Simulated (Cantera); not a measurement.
SiCl4 + O3 + H2 (silicon oxide and oxynitride deposition)

Charge: 1 mol SiCl4, 0.17 mol O3, a varied amount of H2, at 0.00170 bar.

Method: chemical equilibrium by Gibbs-energy minimisation in Cantera with the NASA 1993 tables (ideal gas, pure condensed phases). Candidate condensed phases: H2O, Si, SiO2; 30 gas species. The tables' values for SiCl3 are old estimates. The tables hold silica as quartz up to 1696 K and as liquid above; real silica turns to tridymite and cristobalite and melts near 1996 K. Rates play no part.

Stable condensed phases:

```
T in °C \ n(H2) in mol
         3.1 5.3 7.6 9.9  12  14  17  19  21
   1502    A   A   A   A   A   A   A   A   A
   1452    A   A   A   A   A   A   A   A   A
   1402    A   A   A   A   A   A   A   A   A
   1352    A   A   A   A   A   A   A   A   A
   1302    A   A   A   A   A   A   A   A   A
   1252    B   A   A   A   A   A   A   A   A
   1202    B   B   A   A   A   A   A   A   A
   1152    B   B   B   B   B   A   A   A   A
   1102    B   B   B   B   B   B   B   B   B
   1052    B   B   B   B   B   B   B   B   B
   1002    B   B   B   B   B   B   B   B   B
    952    B   B   B   B   B   B   B   B   B
```

A: gas only; B: SiO2.
